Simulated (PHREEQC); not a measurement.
H3PO4 is added in steps, without added water, to 1 kg of water holding 0.0055 mol CdCl2 and 0.014 mol CaCl2, at 73 °C. Oxygen is held at 0.21 atm. No CO2 enters from the air. Solids allowed: Portlandite, Hydroxyapatite, Cd(OH)2, Cd3(PO4)2, CdOHCl. Others were left out.

Base run: PHREEQC, ion-association model, wateq4f.dat. Each further column changes one thing. The table gives H2PO4- (mol/kgw).

| H3PO4 added (mol) | base | diluted 5-fold with water | 0.00086 mol/kgw CsCl added | temperature from 73 to 55 °C | no solid may form |
|---|---|---|---|---|---|
| 0 | 0 | 0 | 0 | 0 | 0 |
| 0.0031 | 0.00180 | 0.00204 | 0.00181 | 0.00194 | 0.00180 |
| 0.0062 | 0.00312 | 0.00345 | 0.00313 | 0.00337 | 0.00312 |
| 0.0093 | 0.00422 | 0.00461 | 0.00423 | 0.00457 | 0.00422 |
| 0.0124 | 0.00519 | 0.00562 | 0.00519 | 0.00563 | 0.00519 |
| 0.0155 | 0.00606 | 0.00652 | 0.00607 | 0.00658 | 0.00606 |
| 0.0186 | 0.00686 | 0.00735 | 0.00687 | 0.00746 | 0.00686 |
| 0.0217 | 0.00761 | 0.00812 | 0.00762 | 0.00827 | 0.00761 |
| 0.0248 | 0.00831 | 0.00885 | 0.00832 | 0.00904 | 0.00831 |
| 0.0279 | 0.00898 | 0.00953 | 0.00899 | 0.00977 | 0.00898 |
| 0.031 | 0.00961 | 0.0102 | 0.00962 | 0.0105 | 0.00961 |

H3PO4, which wateq4f.dat lacks, is added to it with the constant of phreeqc.dat. At this temperature some constants are extrapolated from 25 °C, and those without enthalpy data are left unchanged. The database has no phosphate complexes of Cd.
